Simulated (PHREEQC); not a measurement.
A solution holds 0.26 mmol/kgw CaSO4, 0.037 mmol/kgw NiCl2, 17 mmol/kgw Ag2SO4 and 0.063 mmol/kgw KF, at 25 °C. Closed to the air; pH follows from the charge balance.

Equilibrium calculation in PHREEQC: ion-association model, wateq4f.dat.

**Question.** Give the saturation index SI = log(IAP/K) of Gypsum (CaSO4:2H2O), Cerargyrite (AgCl), Ni(OH)2 (Ni(OH)2), Ag2O (Ag2O), Morenosite (NiSO4:7H2O), before anything precipitates. Which could form?

**Answer.** Gypsum -1.72; Cerargyrite +2.34; Ni(OH)2 -2.05; Ag2O -2.07; Morenosite -4.79. Supersaturated: Cerargyrite. (pH 6.86.)

A positive SI says that a solid can form, not how fast.
